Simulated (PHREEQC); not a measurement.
Predominance of Fe at 25 °C: total Fe 2e-05 mol/kgw, C(4) 0.00014, in an inert sodium salt; pH is set by adding NaOH or an inert acid, and the ionic strength runs from 0.010 to 0.63 mol/kgw over the map. No CO2 enters from the air. The second axis is log10 of total P in mol/kgw; Fe is present as Fe(3), under 0.21 atm of O2. Solids allowed: Hematite, Strengite. Others were left out.  Each point names the form that holds most of the Fe.

Model: ion-association model, wateq4f.dat, run in PHREEQC.

Task: At log total P = -2.7, how does the predominant form change with pH (grid from 1 to 13, step 1)?

Result: FeH2PO4+2 at pH 1; Hematite (solid) at pH 2 to 13.

Task: At log total P = -4.2, how does the predominant form change with pH (grid from 1 to 13, step 1)?

Result: Fe+3 at pH 1; Hematite (solid) at pH 2 to 13.

Phases and species missing from the database can't appear, and slow reactions may keep a real system off this map. H3PO4, which wateq4f.dat lacks, is added to it with the constant of phreeqc.dat.
